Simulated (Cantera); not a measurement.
Input (Python, Cantera):

```python
import numpy as np
import cantera as ct

gas = ct.Solution("gri30.yaml")
gas.TPX = 625, 1000000, {'C2H4': 1, 'O2': 2.31, 'N2': 16.8}
inlet = ct.Reservoir(gas, clone=True)
gas.equilibrate("HP")  # start burning
reactor = ct.IdealGasConstPressureReactor(gas, energy="on", clone=False)
exhaust = ct.Reservoir(gas, clone=True)
tau = [0.1, 0.027, 0.0074, 0.002, 0.00055, 0.00015, 4.1e-05, 1.1e-05, 3e-06][0]
for a, b in ((inlet, reactor), (reactor, exhaust)):
    ct.MassFlowController(a, b, mdot=lambda t: reactor.mass / tau)
net = ct.ReactorNet([reactor])
show = ['C2H4', 'O2', 'HCN', 'CO', 'NO']

rows = []
print(f"{'tau/s':>10s}{'T/K':>9s}" + "".join(f"{s:>11s}" for s in show))
for tau in [0.1, 0.027, 0.0074, 0.002, 0.00055, 0.00015, 4.1e-05, 1.1e-05, 3e-06]:
    net.initial_time = 0.0
    net.advance(30 * tau)
    before = gas.X
    net.advance(40 * tau)
    drift = np.max(np.abs(gas.X - before) / (gas.X + 1e-9))
    rows.append([gas.T, *gas[show].X, drift])
    print(f"{tau:10.3e}{gas.T:9.1f}" + "".join(f"{x:11.3e}" for x in gas[show].X))
```

Result:

```
     tau/s      T/K       C2H4         O2        HCN         CO         NO
 1.000e-01   1903.7  9.698e-06  1.164e-04  1.149e-05  4.580e-02  2.811e-05
 2.700e-02   1902.3  2.520e-05  3.006e-04  2.269e-05  4.450e-02  3.548e-05
 7.400e-03   1897.6  5.576e-05  6.556e-04  3.660e-05  4.382e-02  4.420e-05
 2.000e-03   1887.7  1.108e-04  1.287e-03  5.440e-05  4.412e-02  5.751e-05
 5.500e-04   1869.4  2.087e-04  2.394e-03  7.025e-05  4.552e-02  7.249e-05
 1.500e-04   1828.9  4.646e-04  5.060e-03  6.286e-05  4.845e-02  6.656e-05
 4.100e-05    625.0  4.973e-02  1.149e-01 -1.173e-20 -1.103e-16 -4.340e-22
 1.100e-05    625.0  4.973e-02  1.149e-01 -3.535e-23 -3.324e-19 -1.307e-24
 3.000e-06    625.0  4.973e-02  1.149e-01 -2.233e-24 -2.100e-20 -8.259e-26
```

Detailed kinetics in Cantera: GRI-Mech 3.0 (53 species, 325 reactions). GRI-Mech 3.0 was tuned for natural gas; its chemistry of ethylene as a main component is partial and can be far from experiment.
